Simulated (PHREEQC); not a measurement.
PHREEQC input (ion-association model, wateq4f.dat):

```
SOLUTION 1
  temp 41
  units mol/kgw
  pH 7 charge
  S(6) 0.0517
  Ni 0.05189
  Cl 0.000452
  C(4) 1 CO2(g) -3.5
END
```

Output (species under 1e-12 mol/kgw left out):

```
Initial solution 1.

-----------------------------Solution composition------------------------------

	Elements           Molality       Moles

	C(4)              7.670e-06   7.670e-06  Equilibrium with CO2(g)
	Cl                4.520e-04   4.520e-04
	Ni                5.189e-02   5.189e-02
	S(6)              5.170e-02   5.170e-02

----------------------------Description of solution----------------------------

                                       pH  =   4.628      Charge balance
                                       pe  =   4.000
                        Activity of water  =   0.999
                 Ionic strength (mol/kgw)  =   1.184e-01
                       Mass of water (kg)  =   1.000e+00
                 Total alkalinity (eq/kg)  =  -7.200e-05
                       Total CO2 (mol/kg)  =   7.670e-06
                       Temperature (°C)  =  41.00
                  Electrical balance (eq)  =  -3.754e-15
 Percent error, 100*(Cat-|An|)/(Cat+|An|)  =  -0.00
                               Iterations  =  13
                                  Total H  = 1.110125e+02
                                  Total O  = 5.571303e+01

----------------------------Distribution of species----------------------------

                                               Log       Log       Log    mole V
   Species          Molality    Activity  Molality  Activity     Gamma  cm³/mol

   H+              2.889e-05   2.352e-05    -4.539    -4.628    -0.089      0.00
   OH-             1.746e-09   1.297e-09    -8.758    -8.887    -0.129     (0)
   H2O             5.551e+01   9.986e-01     1.744    -0.001     0.000     18.16
C(4)          7.670e-06
   CO2             7.145e-06   7.343e-06    -5.146    -5.134     0.012     (0)
   NiHCO3+         2.903e-07   2.224e-07    -6.537    -6.653    -0.116     (0)
   HCO3-           2.043e-07   1.579e-07    -6.690    -6.802    -0.112     (0)
   NiCO3           3.003e-08   3.086e-08    -7.522    -7.511     0.012     (0)
   CO3-2           1.143e-12   4.080e-13   -11.942   -12.389    -0.447     (0)
Cl            4.520e-04
   Cl-             4.410e-04   3.289e-04    -3.356    -3.483    -0.127     (0)
   NiCl+           1.100e-05   8.429e-06    -4.958    -5.074    -0.116     (0)
   NiCl2           9.794e-09   1.006e-08    -8.009    -7.997     0.012     (0)
Ni            5.189e-02
   Ni+2            2.964e-02   1.020e-02    -1.528    -1.991    -0.463     (0)
   NiSO4           2.221e-02   2.283e-02    -1.653    -1.642     0.012     (0)
   Ni(SO4)2-2      3.146e-05   1.083e-05    -4.502    -4.965    -0.463     (0)
   NiCl+           1.100e-05   8.429e-06    -4.958    -5.074    -0.116     (0)
   NiHCO3+         2.903e-07   2.224e-07    -6.537    -6.653    -0.116     (0)
   NiOH+           2.270e-07   1.739e-07    -6.644    -6.760    -0.116     (0)
   NiCO3           3.003e-08   3.086e-08    -7.522    -7.511     0.012     (0)
   NiCl2           9.794e-09   1.006e-08    -8.009    -7.997     0.012     (0)
   Ni(OH)2         1.789e-12   1.839e-12   -11.747   -11.735     0.012     (0)
S(6)          5.170e-02
   SO4-2           2.938e-02   1.007e-02    -1.532    -1.997    -0.465     (0)
   NiSO4           2.221e-02   2.283e-02    -1.653    -1.642     0.012     (0)
   HSO4-           4.390e-05   3.334e-05    -4.358    -4.477    -0.119     (0)
   Ni(SO4)2-2      3.146e-05   1.083e-05    -4.502    -4.965    -0.463     (0)

------------------------------Saturation indices-------------------------------

  Phase               SI** log IAP   log K(314 K,   1 atm)

  Bunsenite        -4.29      7.27   11.56  NiO
  CO2(g)           -3.50     -5.13   -1.63  CO2
  H2(g)           -17.26    -20.47   -3.22  H2
  H2O(g)           -1.12     -0.00    1.12  H2O
  Morenosite       -1.74     -3.99   -2.25  NiSO4:7H2O
  Ni(OH)2          -4.67      7.26   11.94  Ni(OH)2
  Ni4(OH)6SO4     -14.19     17.81   32.00  Ni4(OH)6SO4
  O2(g)           -43.55    -46.54   -2.99  O2
  Retgersite       -1.99     -3.99   -2.00  NiSO4:6H2O

**For a gas, SI = log10(fugacity). Fugacity = pressure * phi / 1 atm.
  For ideal gases, phi = 1.
```

Precipitation was switched off in this run. Complexes and solids missing from the database can't appear. Constants without temperature data keep their 25 °C values here. Rows of some solids may be left out of the saturation table. The pe isn't typed and stays at its default of 4, so the indices of metals, sulfur and redox gases mean little. Solids whose constants lack an enthalpy keep their 25 °C log K in the table.
